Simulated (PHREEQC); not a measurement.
**Brine (model solution)**

Consider water at 25 °C with 1.9 mmol/kgw KOH, 140 mmol/kgw Na2SO4 and 12 mmol/kgw KI. Closed to the air; pH follows from the charge balance.

Computed with PHREEQC (ion-association model, wateq4f.dat).

```
Property                   Value
-----------------  -------------
pH                         11.10
ionic strength     0.367 mol/kgw
activity of water          0.993
total alkalinity     1.90 meq/kg
```

```csv
species,molality,activity,log γ
Na+,0.249,0.178,-0.145
SO4-2,0.107,0.0248,-0.634
NaSO4-,0.0312,0.0222,-0.149
I-,0.0120,0.00877,-0.136
K+,0.0120,0.00795,-0.177
KSO4-,0.00195,0.00138,-0.149
OH-,0.00190,0.00125,-0.182
```

This is a speciation only: nothing precipitates in the calculation.
